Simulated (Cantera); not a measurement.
Cantera with NASA thermochemical tables; ideal gases at 1 bar, condensed phases pure. Values are per mole of reaction as written; species without (g) are pure solids or liquids, kept so even where they would boil at 1 bar.

2 TiCl₃(g) = TiCl₂ + TiCl₄(g)

| T (K) | ΔH° (kJ) | ΔS° (J/K) | ΔG° (kJ) | log10 K |
|---|---|---|---|---|
| 825 | [?] | [?] | [?] | [?] |
| 875 | [?] | [?] | [?] | [?] |
| 925 | -189.1 | -171.9 | -30.1 | 1.70 |
| 975 | -188.0 | -170.7 | -21.5 | 1.15 |
| 1025 | -186.9 | -169.6 | -13.0 | 0.66 |
| 1075 | -185.7 | -168.5 | -4.6 | 0.22 |
| 1125 | [?] | [?] | [?] | [?] |
| 1175 | [?] | [?] | [?] | [?] |

**Question.** Fill in the missing entries.

**Answer.** 
- 825, ΔH° (kJ): -191.0
- 825, ΔS° (J/K): -174.1
- 825, ΔG° (kJ): -47.4
- 825, log10 K: 3.00
- 875, ΔH° (kJ): -190.1
- 875, ΔS° (J/K): -173.0
- 875, ΔG° (kJ): -38.7
- 875, log10 K: 2.31
- 1125, ΔH° (kJ): -184.5
- 1125, ΔS° (J/K): -167.4
- 1125, ΔG° (kJ): 3.8
- 1125, log10 K: -0.18
- 1175, ΔH° (kJ): -183.3
- 1175, ΔS° (J/K): -166.4
- 1175, ΔG° (kJ): 12.2
- 1175, log10 K: -0.54
